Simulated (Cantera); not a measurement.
Mixture: CH3OH : O2 : N2 = 1 : 2.68 : 13.1 (molar parts), equivalence ratio 0.56, at 6230 Torr, adiabatic and at constant volume. Ignition delay is the time to a rise of 400 K.

Model: GRI-Mech 3.0 (53 species, 325 reactions), integrated in Cantera. GRI-Mech 3.0 was tuned for natural gas; its chemistry of methanol as a main component is partial and can be far from experiment.

### Question
At T0 = 1548 K, what is the delay, and which 6 reactions control it most (d ln τ / d ln k, from doubling and halving each rate constant)?

### Answer
The delay is 28.3 µs.
| reaction | d ln τ / d ln k | faster rate |
|---|---|---|
| 2 OH (+M) <=> H2O2 (+M) | -0.24 | shortens it |
| CH2O + HO2 <=> H2O2 + HCO | -0.21 | shortens it |
| H + O2 <=> O + OH | -0.20 | shortens it |
| CH3 + OH (+M) <=> CH3OH (+M) | -0.18 | shortens it |
| CH3OH + OH <=> CH3O + H2O | -0.16 | shortens it |
| CH2(S) + H2O (+M) <=> CH3OH (+M) | -0.16 | shortens it |
